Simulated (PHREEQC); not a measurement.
PHREEQC input (ion-association model, phreeqc.dat):

```
SOLUTION 1
  temp 20
  units mmol/kgw
  pH 7 charge
  P 4
  K 4
  S(6) 2
  C(4) 1 CO2(g) -2
END
```

Output (species under 1e-08 mol/kgw left out):

```
Initial solution 1.

-----------------------------Solution composition------------------------------

	Elements           Molality       Moles

	C(4)              3.910e-04   3.910e-04  Equilibrium with CO2(g)
	K                 4.000e-03   4.000e-03
	P                 4.000e-03   4.000e-03
	S(6)              2.000e-03   2.000e-03

----------------------------Description of solution----------------------------

                                       pH  =   2.597      Charge balance
                                       pe  =   4.000
    Specific Conductance (µS/cm,  20°C)  = 1348
                        Density (g/cm³)  =   0.99873
                               Volume (L)  =   1.00203
                        Activity of water  =   1.000
                 Ionic strength (mol/kgw)  =   8.409e-03
                       Mass of water (kg)  =   1.000e+00
                 Total alkalinity (eq/kg)  =  -4.000e-03
                       Total CO2 (mol/kg)  =   3.910e-04
                       Temperature (°C)  =  20.00
                  Electrical balance (eq)  =   1.661e-16
 Percent error, 100*(Cat-|An|)/(Cat+|An|)  =   0.00
                               Iterations  =  10
                                  Total H  = 1.110244e+02
                                  Total O  = 5.553100e+01

----------------------------Distribution of species----------------------------

                                               Log       Log       Log    mole V
   Species          Molality    Activity  Molality  Activity     Gamma  cm³/mol

   H+              2.750e-03   2.528e-03    -2.561    -2.597    -0.037      0.00
   H2O             5.551e+01   9.998e-01     1.744    -0.000     0.000     18.05
C(4)          3.910e-04
   CO2             3.909e-04   3.916e-04    -3.408    -3.407     0.001     34.19
   HCO3-           7.046e-08   6.428e-08    -7.152    -7.192    -0.040     24.35
K             4.000e-03
   K+              3.970e-03   3.606e-03    -2.401    -2.443    -0.042      8.89
   KSO4-           2.957e-05   2.697e-05    -4.529    -4.569    -0.040     34.02
P             4.000e-03
   H2PO4-          3.033e-03   2.766e-03    -2.518    -2.558    -0.040     33.38
   H3PO4           9.674e-04   9.692e-04    -3.014    -3.014     0.001     47.12
   HPO4-2          9.571e-08   6.602e-08    -7.019    -7.180    -0.161      7.07
S(6)          2.000e-03
   SO4-2           1.688e-03   1.163e-03    -2.773    -2.934    -0.162     14.01
   HSO4-           2.826e-04   2.570e-04    -3.549    -3.590    -0.041     39.96
   KSO4-           2.957e-05   2.697e-05    -4.529    -4.569    -0.040     34.02

------------------------------Saturation indices-------------------------------

  Phase               SI** log IAP   log K(293 K,   1 atm)

  CO2(g)           -2.00     -3.41   -1.41  CO2	 Pressure   0.0 atm, phi 1.000
  H2(g)           -13.23    -16.32   -3.09  H2
  H2O(g)           -1.63     -0.00    1.63  H2O
  O2(g)           -58.52    -61.38   -2.85  O2

**For a gas, SI = log10(fugacity). Fugacity = pressure * phi / 1 atm.
  For ideal gases, phi = 1.
```

Precipitation was switched off in this run. Species that the database lacks are ignored. Rows of some solids may be left out of the saturation table. The pe isn't typed and stays at its default of 4, so the indices of metals, sulfur and redox gases mean little.
